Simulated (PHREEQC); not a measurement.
0.13 g of hydrous ferric oxide (600 m²/g; 0.2 weak and 0.005 strong sites per Fe, Dzombak-Morel constants, diffuse double layer) in 1 kg of water with 0.05 mol/kgw of an inert sodium salt and 4.5e-06 mol/kgw CaCl2, at 25 °C; the pH is set by adding NaOH or the inert anion's acid. Oxygen is held at 0.21 atm. No CO2 enters from the air. Nothing may precipitate in this run.

Base run: PHREEQC, ion-association model, wateq4f.dat. Each further column changes one thing. The table gives surface charge σ (C/m²).

| pH | base | background salt from 0.05 to 0.005 mol/kgw | oxide from 0.13 to 0.65 g/kgw | 0.0001 mol/kgw CdCl2 added |
|---|---|---|---|---|
| 3 | 0.357 | 0.303 | 0.357 | 0.357 |
| 4 | 0.294 | 0.183 | 0.294 | 0.294 |
| 5 | 0.181 | 0.090 | 0.181 | 0.181 |
| 6 | 0.089 | 0.038 | 0.089 | 0.091 |
| 7 | 0.034 | 0.013 | 0.034 | 0.038 |
| 8 | 0.003 | 0.001 | 0.003 | 0.018 |
| 9 | -0.024 | -0.009 | -0.026 | -0.001 |
| 10 | -0.071 | -0.029 | -0.073 | -0.028 |
| 11 | -0.153 | -0.078 | -0.157 | -0.067 |

The oxide is taken as insoluble; below pH 4 it would dissolve.
